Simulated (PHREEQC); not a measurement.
Part of a PHREEQC output (ion-association model, wateq4f.dat) (species under 1e-09 mol/kgw left out):

```
Initial solution 1.

-----------------------------Solution composition------------------------------

	Elements           Molality       Moles

	Al                8.000e-02   8.000e-02
	S(6)              1.200e-01   1.200e-01

----------------------------Description of solution----------------------------

                                       pH  =   4.030      Charge balance
                                       pe  =   4.000
                        Activity of water  =   0.998
                 Ionic strength (mol/kgw)  =   1.384e-01
                       Mass of water (kg)  =   1.000e+00
                 Total alkalinity (eq/kg)  =  -1.625e-14
                       Temperature (°C)  =  15.00
                  Electrical balance (eq)  =  -8.567e-14
 Percent error, 100*(Cat-|An|)/(Cat+|An|)  =  -0.00
                               Iterations  =  13
                                  Total H  = 1.110129e+02
                                  Total O  = 5.598644e+01

----------------------------Distribution of species----------------------------

                                               Log       Log       Log    mole V
   Species          Molality    Activity  Molality  Activity     Gamma  cm³/mol

   H+              1.145e-04   9.323e-05    -3.941    -4.030    -0.089      0.00
   H2O             5.551e+01   9.981e-01     1.744    -0.001     0.000     18.03
Al            8.000e-02
   AlSO4+          5.374e-02   4.071e-02    -1.270    -1.390    -0.121     (0)
   Al(SO4)2-       1.731e-02   1.311e-02    -1.762    -1.882    -0.121     (0)
   Al+3            8.730e-03   1.377e-03    -2.059    -2.861    -0.802     (0)
   AlOH+2          2.127e-04   7.535e-05    -3.672    -4.123    -0.451     (0)
   Al(OH)2+        3.242e-06   2.501e-06    -5.489    -5.602    -0.113     (0)
   AlHSO4+2        9.023e-07   3.123e-07    -6.045    -6.505    -0.461     (0)
   Al(OH)3         1.738e-09   1.794e-09    -8.760    -8.746     0.014     (0)
S(6)          1.200e-01
   AlSO4+          5.374e-02   4.071e-02    -1.270    -1.390    -0.121     (0)
   SO4-2           3.153e-02   1.069e-02    -1.501    -1.971    -0.470     (0)
   Al(SO4)2-       1.731e-02   1.311e-02    -1.762    -1.882    -0.121     (0)
   HSO4-           1.038e-04   7.862e-05    -3.984    -4.104    -0.121     (0)
   AlHSO4+2        9.023e-07   3.123e-07    -6.045    -6.505    -0.461     (0)

------------------------------Saturation indices-------------------------------

  Phase               SI** log IAP   log K(288 K,   1 atm)

  Al(OH)3(a)       -2.25      9.23   11.47  Al(OH)3
  Basaluminite      4.18     26.88   22.70  Al4(OH)10SO4
  Boehmite         -0.07      9.23    9.30  AlOOH
  Diaspore          1.72      9.23    7.51  AlOOH
  Gibbsite          0.54      9.23    8.69  Al(OH)3
  H2(g)           -16.06    -19.17   -3.11  H2
  H2O(g)           -1.78     -0.00    1.78  H2O
  Jurbanite         2.43     -0.80   -3.23  AlOHSO4
  O2(g)           -54.58    -57.39   -2.81  O2

**For a gas, SI = log10(fugacity). Fugacity = pressure * phi / 1 atm.
  For ideal gases, phi = 1.
```

### Question
What share of the S does its main species hold, and what mean charge does dissolved S carry?

### Answer
AlSO4+ holds 45 % of the S; over all its species the charge per S is -0.22.

This is a speciation only: nothing precipitates in the calculation. Examples of supersaturated solids here: Gibbsite (slow to form). Others may be too. Rows of some solids may be left out of the saturation table. The pe isn't typed and stays at its default of 4, so the indices of metals, sulfur and redox gases mean little. Solids whose constants lack an enthalpy keep their 25 °C log K in the table.
